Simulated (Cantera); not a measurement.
# Adiabatic ignition

An adiabatic, constant-pressure homogeneous reactor starts with C₂H₄ : O₂ : N₂ = 1 : 2.5 : 9.4 (molar parts), equivalence ratio 1.2, at 1225 K and 760 Torr.

Model: GRI-Mech 3.0 (53 species, 325 reactions), integrated in Cantera. GRI-Mech 3.0 was tuned for natural gas; its chemistry of ethylene as a main component is partial and can be far from experiment.

| t (s) | T (K) | x C₂H₄ | x O₂ | x C₂H | x CO₂ | x HCO |
|---|---|---|---|---|---|---|
| 4.00e-6 | 1225 | 0.0775 | 0.194 | <1e-12 | <1e-12 | <1e-12 |
| 1.80e-5 | 1225 | 0.0775 | 0.194 | <1e-12 | <1e-12 | <1e-12 |
| 8.08e-5 | 1225 | 0.0775 | 0.194 | <1e-12 | <1e-12 | 1.85e-11 |
| 0.000363 | 2541 | <1e-12 | 0.0167 | <1e-12 | 0.0539 | 1.57e-7 |
| 0.00163 | 2767 | <1e-12 | 0.00998 | <1e-12 | 0.0625 | 8.77e-8 |
| 0.00734 | 2761 | <1e-12 | 0.00927 | <1e-12 | 0.0621 | 8.76e-8 |
| 0.0330 | 2761 | <1e-12 | 0.00926 | <1e-12 | 0.0621 | 8.76e-8 |
| 0.148 | 2761 | <1e-12 | 0.00926 | <1e-12 | 0.0621 | 8.76e-8 |
| 0.667 | 2761 | <1e-12 | 0.00926 | <1e-12 | 0.0621 | 8.76e-8 |
| 3.00 | 2761 | <1e-12 | 0.00926 | <1e-12 | 0.0621 | 8.76e-8 |
x: mole fraction; the columns are a selection and need not sum to one.

- time of steepest temperature rise: 0.283 ms
- temperature at 3.00 s: 2761 K
- equilibrium temperature: 2761 K
- x(C₂H₄) at 3.00 s: <1e-12 (gas-phase equilibrium <1e-12)
- x(O₂) at 3.00 s: 0.00926 (gas-phase equilibrium 0.00926)
- x(C₂H) at 3.00 s: <1e-12 (gas-phase equilibrium <1e-12)
